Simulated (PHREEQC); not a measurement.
Predominance of Ag at 25 °C: total Ag 3e-07 mol/kgw, in an inert sodium salt; pH is set by adding NaOH or an inert acid, and the ionic strength runs from 0.10 to 0.24 mol/kgw over the map. No CO2 enters from the air. The second axis is pe, inside the stability field of water, with full redox equilibrium. The run lets Ag2O, AgMetal precipitate or redissolve, and no other solid.  Each point names the form that holds most of the Ag.

Equilibrium calculation in PHREEQC: ion-association model, wateq4f.dat.

Question: Which form predominates at each of these points? (1) pH 8, pe 11 (Eh 0.65 V); (2) pH 13, pe -11.5 (Eh -0.68 V); (3) pH 1, pe 9.5 (Eh 0.56 V); (4) pH 12, pe -8.5 (Eh -0.50 V).

Answer: (1) Ag+; (2) AgMetal (solid); (3) Ag+; (4) AgMetal (solid).

Phases and species missing from the database can't appear, and slow reactions may keep a real system off this map.
